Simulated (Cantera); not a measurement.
Mixture: C2H4 : O2 : N2 = 1 : 6.38 : 24 (molar parts), equivalence ratio 0.47, at 4500 Torr, adiabatic and at constant pressure. Ignition delay is the time to a rise of 400 K.

Computed with Cantera and GRI-Mech 3.0 (53 species, 325 reactions). GRI-Mech 3.0 was tuned for natural gas; its chemistry of ethylene as a main component is partial and can be far from experiment.

Q: Predict: delay at 1025 K; delay at 1125 K; delay at 1225 K; delay at 1325 K; delay at 1425 K; delay at 1525 K; apparent activation energy between 1325 and 1525 K.

A: 
```json
{
 "delay at 1025 K": "69.1 ms",
 "delay at 1125 K": "5.36 ms",
 "delay at 1225 K": "0.416 ms",
 "delay at 1325 K": "50.5 µs",
 "delay at 1425 K": "16.6 µs",
 "delay at 1525 K": "8.80 µs",
 "apparent activation energy between 1325 and 1525 K": "150 kJ/mol"
}
```
